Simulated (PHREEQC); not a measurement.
## Cooling-tower water: speciation

Model water analysis in mg/kgw, 25 °C, pH 6.63, pe 12.2:

```csv
constituent,mg/kgw
Na,70.1
K,20
Ca,2.83
Mg,154
Cl,267
S(6) as SO4,99
Alkalinity as HCO3,374
Ba,0.309
```

Valence states are taken as typed.

The numbers come from PHREEQC with the ion-association model, phreeqc.dat.

Precipitation was switched off in this run.

### Question
What ionic strength does the model give?

### Answer
ionic strength 0.0217 mol/kgw.

### Question
In which forms is C present?

### Answer
HCO3- 67 %, CO2 30 %, MgHCO3+ 2.7 % of the C.

Examples of supersaturated solids here: Barite. Others may be too.
